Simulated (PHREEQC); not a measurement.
30 mol of SiO2(a) (SiO2) is brought to equilibrium with 1 kg of water, at several temperatures. No CO2 enters from the air. Names ending in (a), (am) or -a are amorphous solids. Solids allowed: SiO2(a). Others were left out.

All values are PHREEQC results (Pitzer model, pitzer.dat), not measurements.

Task: Predict pH, dissolved Si (mol/kgw), H4SiO4 (mol/kgw) at T (°C) = 6.7, 73.3, 86.7, 100.

Result: 
```csv
T (°C),pH,dissolved Si (mol/kgw),H4SiO4 (mol/kgw)
6.7,6.48,0.00146,0.00146
73.3,5.78,0.00485,0.00485
86.7,5.69,0.00577,0.00576
100,5.61,0.00674,0.00674
```

Species that the database lacks are ignored. Constants without temperature data keep their 25 °C values here.
